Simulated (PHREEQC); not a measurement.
PHREEQC input (ion-association model, phreeqc.dat):

```
SOLUTION 1
  temp 25
  units mol/kgw
  pH 7 charge
  Cl 0.47
  N(-3) 0.29
  P 0.061
  Na 0.122
  K 0.18
END
```

Output (species under 1e-12 mol/kgw left out):

```
Initial solution 1.

-----------------------------Solution composition------------------------------

	Elements           Molality       Moles

	Cl                4.700e-01   4.700e-01
	K                 1.800e-01   1.800e-01
	N(-3)             2.900e-01   2.900e-01
	Na                1.220e-01   1.220e-01
	P                 6.100e-02   6.100e-02

----------------------------Description of solution----------------------------

                                       pH  =   7.737      Charge balance
                                       pe  =   4.000
    Specific Conductance (µS/cm,  25°C)  = 54764
                        Density (g/cm³)  =   1.01749
                               Volume (L)  =   1.01976
                        Activity of water  =   0.981
                 Ionic strength (mol/kgw)  =   6.329e-01
                       Mass of water (kg)  =   1.000e+00
                 Total alkalinity (eq/kg)  =   6.100e-02
                       Temperature (°C)  =  25.00
                  Electrical balance (eq)  =   4.944e-16
 Percent error, 100*(Cat-|An|)/(Cat+|An|)  =   0.00
                               Iterations  =   9
                                  Total H  = 1.122334e+02
                                  Total O  = 5.575022e+01

----------------------------Distribution of species----------------------------

                                               Log       Log       Log    mole V
   Species          Molality    Activity  Molality  Activity     Gamma  cm³/mol

   OH-             8.828e-07   5.419e-07    -6.054    -6.266    -0.212     -2.70
   H+              2.421e-08   1.832e-08    -7.616    -7.737    -0.121      0.00
   H2O             5.551e+01   9.810e-01     1.744    -0.008     0.000     18.07
Cl            4.700e-01
   Cl-             4.700e-01   2.983e-01    -0.328    -0.525    -0.197     18.77
K             1.800e-01
   K+              1.768e-01   1.109e-01    -0.753    -0.955    -0.202      9.64
   KHPO4-          3.210e-03   2.179e-03    -2.493    -2.662    -0.168     39.55
N(-3)         2.900e-01
   NH4+            2.856e-01   1.623e-01    -0.544    -0.790    -0.245     18.43
   NH3             4.364e-03   5.049e-03    -2.360    -2.297     0.063     24.42
Na            1.220e-01
   Na+             1.195e-01   8.570e-02    -0.923    -1.067    -0.144     -0.53
   NaHPO4-         2.480e-03   1.683e-03    -2.606    -2.774    -0.168     78.54
P             6.100e-02
   HPO4-2          5.091e-02   1.007e-02    -1.293    -1.997    -0.704      9.59
   H2PO4-          4.380e-03   2.973e-03    -2.359    -2.527    -0.168     34.65
   KHPO4-          3.210e-03   2.179e-03    -2.493    -2.662    -0.168     39.55
   NaHPO4-         2.480e-03   1.683e-03    -2.606    -2.774    -0.168     78.54
   PO4-3           1.512e-05   2.479e-07    -4.820    -6.606    -1.785    -17.38
   H3PO4           6.933e-09   8.020e-09    -8.159    -8.096     0.063     47.41

------------------------------Saturation indices-------------------------------

  Phase               SI** log IAP   log K(298 K,   1 atm)

  H2(g)           -23.52    -26.62   -3.10  H2
  H2O(g)           -1.51     -0.01    1.50  H2O
  Halite           -3.16     -1.59    1.57  NaCl
  NH3(g)           -4.09     -2.30    1.80  NH3
  O2(g)           -36.26    -39.15   -2.89  O2
  Sylvite          -2.38     -1.48    0.90  KCl

**For a gas, SI = log10(fugacity). Fugacity = pressure * phi / 1 atm.
  For ideal gases, phi = 1.
```

This is a speciation only: nothing precipitates in the calculation. Complexes and solids missing from the database can't appear. Rows of some solids may be left out of the saturation table. The pe isn't typed and stays at its default of 4, so the indices of metals, sulfur and redox gases mean little.
